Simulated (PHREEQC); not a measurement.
Part of a PHREEQC output (ion-association model, phreeqc.dat) (species under 1e-09 mol/kgw left out):

```
Initial solution 1.

-----------------------------Solution composition------------------------------

	Elements           Molality       Moles

	Ca                6.000e-04   6.000e-04
	Mg                7.200e-04   7.200e-04
	Na                5.200e-01   5.200e-01
	S(6)              2.613e-01   2.613e-01

----------------------------Description of solution----------------------------

                                       pH  =   7.271      Charge balance
                                       pe  =   4.000
    Specific Conductance (µS/cm,  25°C)  = 30208
                        Density (g/cm³)  =   1.02935
                               Volume (L)  =   1.00753
                        Activity of water  =   0.988
                 Ionic strength (mol/kgw)  =   6.234e-01
                       Mass of water (kg)  =   1.000e+00
                 Total alkalinity (eq/kg)  =  -9.830e-17
                       Temperature (°C)  =  25.00
                  Electrical balance (eq)  =   1.277e-15
 Percent error, 100*(Cat-|An|)/(Cat+|An|)  =   0.00
                               Iterations  =   8
                                  Total H  = 1.110124e+02
                                  Total O  = 5.655150e+01

----------------------------Distribution of species----------------------------

                                               Log       Log       Log    mole V
   Species          Molality    Activity  Molality  Activity     Gamma  cm³/mol

   OH-             3.033e-07   1.865e-07    -6.518    -6.729    -0.211     -2.71
   H+              7.080e-08   5.361e-08    -7.150    -7.271    -0.121      0.00
   H2O             5.551e+01   9.881e-01     1.744    -0.005     0.000     18.07
Ca            6.000e-04
   CaSO4           3.416e-04   3.943e-04    -3.467    -3.404     0.062      7.50
   Ca+2            2.584e-04   6.515e-05    -3.588    -4.186    -0.598    -16.74
Mg            7.200e-04
   MgSO4           4.798e-04   5.538e-04    -3.319    -3.257     0.062      5.84
   Mg+2            2.402e-04   6.942e-05    -3.619    -4.159    -0.539    -20.45
   MgOH+           6.560e-09   4.645e-09    -8.183    -8.333    -0.150     (0)
Na            5.200e-01
   Na+             4.407e-01   3.159e-01    -0.356    -0.500    -0.145     -0.54
   NaSO4-          7.930e-02   5.389e-02    -1.101    -1.268    -0.168     20.89
S(6)          2.613e-01
   SO4-2           1.812e-01   3.403e-02    -0.742    -1.468    -0.726     17.37
   NaSO4-          7.930e-02   5.389e-02    -1.101    -1.268    -0.168     20.89
   MgSO4           4.798e-04   5.538e-04    -3.319    -3.257     0.062      5.84
   CaSO4           3.416e-04   3.943e-04    -3.467    -3.404     0.062      7.50
   HSO4-           2.391e-07   1.774e-07    -6.621    -6.751    -0.130     40.94

------------------------------Saturation indices-------------------------------

  Phase               SI** log IAP   log K(298 K,   1 atm)

  Gypsum           -1.08     -5.66   -4.58  CaSO4:2H2O
  H2(g)           -22.59    -25.69   -3.10  H2
  H2O(g)           -1.51     -0.01    1.50  H2O
  O2(g)           -38.12    -41.01   -2.89  O2

**For a gas, SI = log10(fugacity). Fugacity = pressure * phi / 1 atm.
  For ideal gases, phi = 1.
```

### Question
What share of the Na does its main species hold, and what mean charge does dissolved Na carry?

### Answer
Na+ holds 85 % of the Na; over all its species the charge per Na is 0.69.

Precipitation was switched off in this run. Complexes and solids missing from the database can't appear. Rows of some solids may be left out of the saturation table. The pe isn't typed and stays at its default of 4, so the indices of metals, sulfur and redox gases mean little.
